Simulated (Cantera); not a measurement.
An adiabatic, constant-volume homogeneous reactor starts with C2H4 : O2 : N2 = 1 : 7.89 : 29.7 (molar parts), at 1598 K and 10.0 bar.

Computed with Cantera and GRI-Mech 3.0 (53 species, 325 reactions). GRI-Mech 3.0 was tuned for natural gas; its chemistry of ethylene as a main component is partial and can be far from experiment.

Task: Predict: time of steepest temperature rise; temperature at 0.100 s; equilibrium temperature; x(O2) at 0.100 s; x(OH) at 0.100 s; x(O) at 0.100 s; x(NO) at 0.100 s; x(N2O) at 0.100 s.

Result: 
- time of steepest temperature rise: 4.45 µs
- temperature at 0.100 s: 2607 K
- equilibrium temperature: 2607 K
- x(O2) at 0.100 s: 0.115 (gas-phase equilibrium 0.115)
- x(OH) at 0.100 s: 0.00593 (gas-phase equilibrium 0.00593)
- x(O) at 0.100 s: 0.00203 (gas-phase equilibrium 0.00203)
- x(NO) at 0.100 s: 0.0200 (gas-phase equilibrium 0.0200)
- x(N2O) at 0.100 s: 4.42e-6 (gas-phase equilibrium 4.42e-6)
